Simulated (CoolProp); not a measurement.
A single-stage vapour-compression cycle with R1234ze(E): evaporating at 246.15 K (dew point), condensing at 282.15 K (bubble point), superheat 0 K, subcooling 0 K, compressor efficiency 0.8, no pressure losses. Each further row changes one setting.

Computed with CoolProp (reference Helmholtz-energy equation of state, Thol 2016).

```json
[
 {"case": "as stated", "cooling COP": "4.67", "pressure ratio": "4.23", "discharge temperature (K)": "290.6", "refrigerating effect (kJ/kg)": "153", "volumetric capacity (kJ/m³)": "622"},
 {"case": "evaporating temperature 251.15 K", "cooling COP": "?", "pressure ratio": "?", "discharge temperature (K)": "?", "refrigerating effect (kJ/kg)": "157", "volumetric capacity (kJ/m³)": "?"},
 {"case": "condensing temperature 277.15 K", "cooling COP": "?", "pressure ratio": "3.55", "discharge temperature (K)": "284.9", "refrigerating effect (kJ/kg)": "160", "volumetric capacity (kJ/m³)": "649"},
 {"case": "subcooling 5 K", "cooling COP": "?", "pressure ratio": "4.23", "discharge temperature (K)": "290.6", "refrigerating effect (kJ/kg)": "160", "volumetric capacity (kJ/m³)": "649"},
 {"case": "superheat 10 K", "cooling COP": "4.71", "pressure ratio": "4.23", "discharge temperature (K)": "301.1", "refrigerating effect (kJ/kg)": "161", "volumetric capacity (kJ/m³)": "627"},
 {"case": "compressor efficiency 0.7", "cooling COP": "?", "pressure ratio": "4.23", "discharge temperature (K)": "?", "refrigerating effect (kJ/kg)": "153", "volumetric capacity (kJ/m³)": "622"}
]
```

### Question
Fill in the missing entries.

### Answer

- evaporating temperature 251.15 K, cooling COP: 5.66
- evaporating temperature 251.15 K, pressure ratio: 3.36
- evaporating temperature 251.15 K, discharge temperature (K): 288.9
- evaporating temperature 251.15 K, volumetric capacity (kJ/m³): 789
- condensing temperature 277.15 K, cooling COP: 5.58
- subcooling 5 K, cooling COP: 4.88
- compressor efficiency 0.7, cooling COP: 4.09
- compressor efficiency 0.7, discharge temperature (K): 295.7
